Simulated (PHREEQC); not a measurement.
Dissolve 0.0064 mol/kgw H3AsO3, 0.009 mol/kgw HCl and 0.059 mol/kgw ZnSO4 at 20 °C. Closed to the air; pH follows from the charge balance.

The numbers come from PHREEQC with the ion-association model, wateq4f.dat.

pH: 2.38
ionic strength: 0.131 mol/kgw
total alkalinity: -9.00 meq/kg

```
species     molality  activity   log γ
----------  --------  --------  ------
Zn+2          0.0324    0.0121  -0.428
SO4-2         0.0241   0.00827  -0.465
ZnSO4         0.0219    0.0226   0.013
Cl-          0.00877   0.00654  -0.127
H3AsO3       0.00638   0.00658   0.013
H+           0.00506   0.00412  -0.089
Zn(SO4)2-2   0.00453   0.00158  -0.458
HSO4-        0.00392   0.00298  -0.119
ZnCl+       0.000226  0.000170  -0.124
H4AsO3+      1.75e-5   1.34e-5  -0.115
ZnCl2        1.11e-6   1.14e-6   0.013
ZnCl3-       1.08e-8   8.12e-9  -0.124
ZnOH+        2.84e-9   2.18e-9  -0.115
H2AsO3-      1.22e-9  9.34e-10  -0.115
```

No solid was allowed to form. Complexes and solids missing from the database can't appear.
